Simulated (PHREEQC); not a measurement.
Ca(OH)2 is added in steps, without added water, to 1 kg of water holding 0.15 mol/kgw CuCl2 and 0.00089 mol/kgw HBF4, at 25 °C. Oxygen alone is held at its pressure in air (log pO2 = -0.68). The system is closed to CO2. Only these solids could form: Fluorite, Portlandite, Tenorite, Atacamite, CuF2:2H2O.

Base run: PHREEQC, ion-association model, wateq4f.dat. Each further column changes one thing. The table gives pH.

| Ca(OH)2 added (mol) | base | diluted 10-fold with water | CuCl2 from 0.15 to 0.3 mol/kgw | temperature from 25 to 10 °C | no solid may form |
|---|---|---|---|---|---|
| 0 | 2.86 | 3.61 | 2.84 | 2.84 | 2.86 |
| 0.016 | 3.72 | 11.05 | 3.50 | 3.93 | 5.56 |
| 0.028 | 3.76 | 12.23 | 3.52 | 3.97 | 5.79 |
| 0.044 | 3.82 | 12.38 | 3.55 | 4.03 | 6.07 |
| 0.06 | 3.90 | 12.38 | 3.57 | 4.10 | 6.43 |
| 0.072 | 3.97 | 12.38 | 3.59 | 4.18 | 6.90 |
| 0.088 | 4.11 | 12.38 | 3.63 | 4.32 | 7.80 |
| 0.1 | 4.29 | 12.38 | 3.65 | 4.49 | 8.14 |
| 0.116 | 7.08 | 12.38 | 3.69 | 7.54 | 8.44 |
| 0.132 | 7.13 | 12.38 | 3.74 | 7.59 | 8.72 |
| 0.144 | 7.17 | 12.38 | 3.78 | 7.63 | 9.00 |
| 0.16 | 11.80 | 12.38 | 3.84 | 12.05 | 11.56 |

Real BF4- forms and hydrolyses slowly; the run takes it at equilibrium. The database's constant for dissolved Cu(OH)2 is higher than later reviews accept. The ionic strength passes 0.7 mol/kgw, the rough limit of the ion-association models, in part of: CuCl2 from 0.15 to 0.3 mol/kgw. Constants without temperature data keep their 25 °C values here. In at least one series the solution becomes supersaturated in solids that the run did not let form, among them Fluorite, Tenorite, Atacamite.
